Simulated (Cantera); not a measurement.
Feed: 1 mol SiH₂Cl₂, a varied amount of C₃H₈, 260 mol H₂, at 1.73 Torr.

Cantera equilibrium calculation (NASA polynomials, part measured and part estimated; ideal gas, pure solids and liquids). Candidate condensed phases: C, C₆H₆, C₇H₈, C₈H₁₈, Si, SiC; 109 gas species. Mutual solubility and eutectic melting of coexisting phases are not modelled. The tables' values for SiCl₃ are old estimates. Kinetics and transport are ignored.

Stable condensed phases, one row left out:

```
T in K \ n(C₃H₈) in mol
         0.12 0.16  0.2 0.25 0.29 0.34 0.38 0.42 0.47 0.51 0.56  0.6 0.64
   2373     A    A    A    A    A    A    A    A    A    A    A    A    A
   2173     A    A    A    A    A    A    A    A    B    B    B    B    B
   2073     A    A    A    C    D    D    D    D    D    D    D    D    D
   1973     C    C    C    C    C    C    D    D    D    D    D    D    D
   1873     C    C    C    C    C    C    D    D    D    D    D    D    D
   1773     E    E    E    C    C    C    D    D    D    D    D    D    D
   1673     E    E    E    E    E    C    D    D    D    D    D    D    D
   1573     E    E    E    E    E    D    D    D    D    D    D    D    D
   1473     E    E    E    E    E    D    D    D    D    D    D    D    D
   1373     E    E    E    E    E    D    D    D    D    D    D    D    D
```

A: gas only; B: C; C: SiC; D: C + SiC; E: Si + SiC.

Task: Give the row for 2273 K.

Result: 0.12: gas only; 0.16: gas only; 0.2: gas only; 0.25: gas only; 0.29: gas only; 0.34: gas only; 0.38: gas only; 0.42: gas only; 0.47: gas only; 0.51: gas only; 0.56: gas only; 0.6: gas only; 0.64: gas only.
